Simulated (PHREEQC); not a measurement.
Part of a PHREEQC output (ion-association model, wateq4f.dat) (species under 1e-09 mol/kgw left out):

```
Initial solution 1.

-----------------------------Solution composition------------------------------

	Elements           Molality       Moles

	Cl                2.140e-03   2.140e-03
	Cu(2)             4.600e-03   4.600e-03
	Na                1.400e-03   1.400e-03
	Ni                3.700e-04   3.700e-04
	S(6)              4.600e-03   4.600e-03

----------------------------Description of solution----------------------------

                                       pH  =   5.159      Charge balance
                                       pe  =   4.000
                        Activity of water  =   1.000
                 Ionic strength (mol/kgw)  =   1.693e-02
                       Mass of water (kg)  =   1.000e+00
                 Total alkalinity (eq/kg)  =   1.242e-11
                       Temperature (°C)  =  10.00
                  Electrical balance (eq)  =   1.841e-11
 Percent error, 100*(Cat-|An|)/(Cat+|An|)  =   0.00
                               Iterations  =  10
                                  Total H  = 1.110125e+02
                                  Total O  = 5.552463e+01

----------------------------Distribution of species----------------------------

                                               Log       Log       Log    mole V
   Species          Molality    Activity  Molality  Activity     Gamma  cm³/mol

   H+              7.732e-06   6.941e-06    -5.112    -5.159    -0.047      0.00
   H2O             5.551e+01   9.998e-01     1.744    -0.000     0.000     18.02
Cl            2.140e-03
   Cl-             2.133e-03   1.874e-03    -2.671    -2.727    -0.056     (0)
   CuCl+           6.034e-06   5.312e-06    -5.219    -5.275    -0.055     (0)
   NiCl+           9.713e-07   8.562e-07    -6.013    -6.067    -0.055     (0)
   NiCl2           5.804e-09   5.826e-09    -8.236    -8.235     0.002     (0)
   CuCl2           4.490e-09   4.507e-09    -8.348    -8.346     0.002     (0)
Cu(2)         4.600e-03
   Cu+2            3.671e-03   2.282e-03    -2.435    -2.642    -0.207     (0)
   CuSO4           9.149e-04   9.184e-04    -3.039    -3.037     0.002     (0)
   CuCl+           6.034e-06   5.312e-06    -5.219    -5.275    -0.055     (0)
   CuOH+           3.734e-06   3.287e-06    -5.428    -5.483    -0.055     (0)
   Cu2(OH)2+2      1.632e-06   9.853e-07    -5.787    -6.006    -0.219     (0)
   Cu(OH)2         9.853e-07   9.892e-07    -6.006    -6.005     0.002     (0)
   CuCl2           4.490e-09   4.507e-09    -8.348    -8.346     0.002     (0)
Na            1.400e-03
   Na+             1.386e-03   1.224e-03    -2.858    -2.912    -0.054     (0)
   NaSO4-          1.377e-05   1.220e-05    -4.861    -4.914    -0.053     (0)
Ni            3.700e-04
   Ni+2            3.012e-04   1.819e-04    -3.521    -3.740    -0.219     (0)
   NiSO4           6.779e-05   6.805e-05    -4.169    -4.167     0.002     (0)
   NiCl+           9.713e-07   8.562e-07    -6.013    -6.067    -0.055     (0)
   Ni(SO4)2-2      1.525e-08   9.205e-09    -7.817    -8.036    -0.219     (0)
   NiCl2           5.804e-09   5.826e-09    -8.236    -8.235     0.002     (0)
   NiOH+           1.351e-09   1.191e-09    -8.869    -8.924    -0.055     (0)
S(6)          4.600e-03
   SO4-2           3.602e-03   2.199e-03    -2.443    -2.658    -0.214     (0)
   CuSO4           9.149e-04   9.184e-04    -3.039    -3.037     0.002     (0)
   NiSO4           6.779e-05   6.805e-05    -4.169    -4.167     0.002     (0)
   NaSO4-          1.377e-05   1.220e-05    -4.861    -4.914    -0.053     (0)
   HSO4-           1.238e-06   1.093e-06    -5.907    -5.962    -0.054     (0)
   Ni(SO4)2-2      1.525e-08   9.205e-09    -7.817    -8.036    -0.219     (0)

------------------------------Saturation indices-------------------------------

  Phase               SI** log IAP   log K(283 K,   1 atm)

  Antlerite         1.76     10.05    8.29  Cu3(OH)4SO4
  Atacamite        -0.60      7.46    8.07  Cu2(OH)3Cl
  Brochantite       2.39     17.73   15.34  Cu4(OH)6SO4
  Bunsenite        -6.80      6.58   13.38  NiO
  Chalcanthite     -2.60     -5.30   -2.70  CuSO4:5H2O
  Cu(OH)2          -1.56      7.68    9.23  Cu(OH)2
  CuOCuSO4        -10.54      2.38   12.91  CuO:CuSO4
  CuSO4            -9.01     -5.30    3.71  CuSO4
  H2(g)           -18.32    -21.40   -3.08  H2
  H2O(g)           -1.92     -0.00    1.92  H2O
  Halite           -7.19     -5.64    1.55  NaCl
  Langite          -0.60     17.73   18.33  Cu4(OH)6SO4:H2O
  Melanothallite  -12.30     -8.10    4.21  CuCl2
  Mirabilite       -6.63     -8.48   -1.85  Na2SO4:10H2O
  Morenosite       -3.92     -6.40   -2.47  NiSO4:7H2O
  Ni(OH)2          -3.04      6.58    9.62  Ni(OH)2
  Ni4(OH)6SO4     -18.67     13.33   32.00  Ni4(OH)6SO4
  O2(g)           -51.91    -54.68   -2.77  O2
  Retgersite       -4.32     -6.40   -2.08  NiSO4:6H2O
  Tenorite         -0.54      7.68    8.21  CuO
  Thenardite       -8.33     -8.48   -0.16  Na2SO4

**For a gas, SI = log10(fugacity). Fugacity = pressure * phi / 1 atm.
  For ideal gases, phi = 1.
```

What share of the Cu does its main species hold, and what mean charge does dissolved Cu carry?

Cu+2 holds 80 % of the Cu; over all its species the charge per Cu is 1.60.

No solid was allowed to form. At this temperature some constants are extrapolated from 25 °C, and those without enthalpy data are left unchanged. Rows of some solids may be left out of the saturation table. The pe isn't typed and stays at its default of 4, so the indices of metals, sulfur and redox gases mean little. Solids whose constants lack an enthalpy keep their 25 °C log K in the table.
